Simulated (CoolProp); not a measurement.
A single-stage vapour-compression cycle with the fluid: evaporating at 219.15 K (dew point), condensing at 273.15 K (bubble point), superheat 8 K, subcooling 5 K, compressor efficiency 0.75, no pressure losses. The same conditions are run with several fluids, on thermodynamics alone (safety and materials aside).

Model: reference Helmholtz-energy equation of state of each fluid (propane: Lemmon 2009; ethane: Bücker 2006; R507A: Lemmon 2003; R1123: Akasaka 2020; isobutene: Lemmon 2005; isobutane: Bücker 2006), in CoolProp. Blends and air are pseudo-pure fits.

| fluid | cooling COP | pressure ratio | discharge temperature (K) | refrigerating effect (kJ/kg) | volumetric capacity (kJ/m³) |
|---|---|---|---|---|---|
| propane | 2.53 | [?] | [?] | 335 | 465 |
| ethane | 2.23 | 5.01 | 325.8 | [?] | [?] |
| R507A | [?] | 8.86 | [?] | 144 | 551 |
| R1123 | 2.40 | 7.47 | 320.3 | 159 | 1050 |
| isobutene | 2.59 | 13.1 | 317.8 | 339 | 102 |
| isobutane | 2.57 | 11.8 | 307.9 | 305 | 126 |

Question: Complete the blanks.

Answer: 
- propane, pressure ratio: 8.17
- propane, discharge temperature (K): 318.2
- ethane, refrigerating effect (kJ/kg): 307
- ethane, volumetric capacity (kJ/m³): 2560
- R507A, cooling COP: 2.44
- R507A, discharge temperature (K): 308.9
